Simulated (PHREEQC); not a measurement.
## Acid rinse or clean: an equilibrium model

A solution holds 0.0043 mol/kgw HBr, 0.0019 mol/kgw CuSO4 and 0.012 mol/kgw MgCl2, at 25 °C. Closed to the air; pH follows from the charge balance.

Equilibrium calculation in PHREEQC: ion-association model, wateq4f.dat.

Task: Give the saturation index SI = log(IAP/K) of Tenorite (CuO), Epsomite (MgSO4:7H2O), Chalcanthite (CuSO4:5H2O), before anything precipitates. Which could form?

Result: Tenorite -5.77; Epsomite -3.43; Chalcanthite -3.74. All of them are undersaturated. (pH 2.45.)
